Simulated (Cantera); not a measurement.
A Cantera script and what it prints.

```python
import numpy as np
import cantera as ct

gas_names = [...]  # 95 gases of nasa_gas.yaml made of C, F, H
cond_names = """
    C(gr) C6H6(L) C7H8(L) C8H18(L),n-octa
""".split()


# ... load() reads the species with a 1 bar reference pressure and builds the phases ...
atoms = {
    'CF4': {'C': 1, 'F': 4},
    'H2': {'H': 2},
}
top_T = {'C(gr)': 4500}  # K; cautious upper limits of use, not melting points


# ... equilibrate(T, P, feed) seeds the gas with the atoms and calls Mixture.equilibrate('TP', solver="vcs", rtol=1e-11, max_steps=5000) ...
results = []
feed = {'CF4': 1, 'H2': 0.18}  # mol
P = 67000  # Pa
for T in [2175, 2225, 2275, 2325, 2375, 2425, 2475, 2525, 2575, 2625, 2675, 2725]:
    mix = equilibrate(T, P, feed)
    results.append((T, P, feed, dict(zip(mix.species_names, mix.species_moles))))
    x = sorted(zip(gas.X, gas.species_names), reverse=True)
    print(f"T = {T:g} K  P = {P:g} Pa  gas = {mix.phase_moles(0):.4g} mol")
    print("   x: " + "  ".join(f"{s} {v:.3e}" for v, s in x if v > 1e-06))
    print("   condensed (mol): " + ("  ".join(f"{mix.phase(i).name} {mix.phase_moles(i):.4g}"
          for i in range(1, mix.n_phases) if mix.phase_moles(i) > 1e-12) or "none"))
```

Output:

```
T = 2175 K  P = 67000 Pa  gas = 1.306 mol
   x: CF4 6.688e-01  HF 2.756e-01  CF2 4.207e-02  CF3 7.029e-03  F 6.398e-03  CF 6.550e-05  CHF3 2.439e-05  C2F4 1.523e-05  H 1.211e-06
   condensed (mol): C(gr) 0.06222
T = 2225 K  P = 67000 Pa  gas = 1.321 mol
   x: CF4 6.505e-01  HF 2.725e-01  CF2 5.830e-02  F 9.424e-03  CF3 9.094e-03  CF 1.181e-04  CHF3 2.517e-05  C2F4 2.088e-05  C2F2 1.700e-06  H 1.693e-06
   condensed (mol): C(gr) 0.05144
T = 2275 K  P = 67000 Pa  gas = 1.341 mol
   x: CF4 6.269e-01  HF 2.685e-01  CF2 7.919e-02  F 1.361e-02  CF3 1.154e-02  CF 2.067e-04  C2F4 2.794e-05  CHF3 2.569e-05  C2F2 2.966e-06  H 2.330e-06
   condensed (mol): C(gr) 0.03733
T = 2325 K  P = 67000 Pa  gas = 1.367 mol
   x: CF4 5.972e-01  HF 2.633e-01  CF2 1.054e-01  F 1.929e-02  CF3 1.434e-02  CF 3.520e-04  C2F4 3.644e-05  CHF3 2.591e-05  C2F2 5.020e-06  H 3.158e-06
   condensed (mol): C(gr) 0.0192
T = 2375 K  P = 67000 Pa  gas = 1.398 mol
   x: CF4 5.645e-01  HF 2.575e-01  CF2 1.329e-01  F 2.737e-02  CF3 1.721e-02  CF 5.528e-04  C2F4 4.320e-05  CHF3 2.495e-05  C2F2 7.395e-06  H 4.143e-06
   condensed (mol): none
T = 2425 K  P = 67000 Pa  gas = 1.42 mol
   x: CF4 5.470e-01  HF 2.534e-01  CF2 1.375e-01  F 4.251e-02  CF3 1.888e-02  CF 6.361e-04  C2F4 3.498e-05  CHF3 2.008e-05  C2F2 5.977e-06  H 4.870e-06
   condensed (mol): none
T = 2475 K  P = 67000 Pa  gas = 1.453 mol
   x: CF4 5.226e-01  HF 2.478e-01  CF2 1.443e-01  F 6.387e-02  CF3 2.063e-02  CF 7.509e-04  C2F4 2.948e-05  CHF3 1.644e-05  H 5.735e-06  C2F2 5.189e-06  F2 1.804e-06
   condensed (mol): none
T = 2525 K  P = 67000 Pa  gas = 1.499 mol
   x: CF4 4.900e-01  HF 2.402e-01  CF2 1.538e-01  F 9.265e-02  CF3 2.242e-02  CF 9.127e-04  C2F4 2.590e-05  CHF3 1.367e-05  H 6.776e-06  C2F2 4.870e-06  F2 3.224e-06
   condensed (mol): none
T = 2575 K  P = 67000 Pa  gas = 1.562 mol
   x: CF4 4.485e-01  HF 2.304e-01  CF2 1.661e-01  F 1.296e-01  CF3 2.416e-02  CF 1.144e-03  C2F4 2.365e-05  CHF3 1.152e-05  H 8.038e-06  F2 5.390e-06  C2F2 4.948e-06
   condensed (mol): none
T = 2625 K  P = 67000 Pa  gas = 1.648 mol
   x: CF4 3.981e-01  HF 2.184e-01  CF2 1.815e-01  F 1.748e-01  CF3 2.571e-02  CF 1.477e-03  C2F4 2.229e-05  CHF3 9.777e-06  H 9.579e-06  F2 8.421e-06  C2F2 5.423e-06
   condensed (mol): none
T = 2675 K  P = 67000 Pa  gas = 1.759 mol
   x: CF4 3.401e-01  F 2.270e-01  HF 2.046e-01  CF2 1.994e-01  CF3 2.683e-02  CF 1.956e-03  C2F4 2.147e-05  F2 1.228e-05  H 1.148e-05  CHF3 8.314e-06  C2F2 6.361e-06
   condensed (mol): none
T = 2725 K  P = 67000 Pa  gas = 1.899 mol
   x: F 2.840e-01  CF4 2.774e-01  CF2 2.191e-01  HF 1.895e-01  CF3 2.729e-02  CF 2.646e-03  C2F4 2.086e-05  F2 1.669e-05  H 1.387e-05  C2F2 7.902e-06  CHF3 7.042e-06
   condensed (mol): none
```

Method: chemical equilibrium by Gibbs-energy minimisation in Cantera with the NASA 1993 tables (ideal gas, pure condensed phases). The tables' values for C2F4 are old estimates; treat these amounts as uncertain. Gases not in the tables: C2F6 and larger saturated fluorocarbons.
